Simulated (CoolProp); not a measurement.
A single-stage vapour-compression cycle with the fluid: evaporating at 308.15 K (dew point), condensing at 344.15 K (bubble point), superheat 5 K, subcooling 0 K, compressor efficiency 0.8, no pressure losses. The same conditions are run with several fluids, on thermodynamics alone (safety and materials aside).

Computed with CoolProp (reference Helmholtz-energy equation of state of each fluid (propane: Lemmon 2009; c-C4F8 (RC318): Platzer 1990; R236EA: Rui 2013; propylene: Lemmon 2013; R134a: Tillner-Roth 1994; R1234ze(Z): Akasaka 2019)). The equations of Platzer and Polt are older, rougher fits.

### Question
Rank propane, c-C4F8 (RC318), R236EA, propylene, R134a, R1234ze(Z) by cooling COP, highest first.

### Answer
R1234ze(Z) (5.76), R236EA (5.43), R134a (5.04), propane (4.81), c-C4F8 (RC318) (4.75), propylene (4.67)

| fluid | pressure ratio | discharge temperature (K) | refrigerating effect (kJ/kg) | volumetric capacity (kJ/m³) |
|---|---|---|---|---|
| propane | 2.17 | 355.5 | 215 | 5540 |
| c-C4F8 (RC318) | 2.57 | 344.2 | 60.8 | 2250 |
| R236EA | 2.79 | 344.1 | 107 | 1970 |
| propylene | 2.14 | 359.7 | 213 | 6450 |
| R134a | 2.44 | 355.7 | 117 | 4900 |
| R1234ze(Z) | 2.78 | 352.5 | 155 | 1840 |

The compression ends wet for: c-C4F8 (RC318); R236EA.
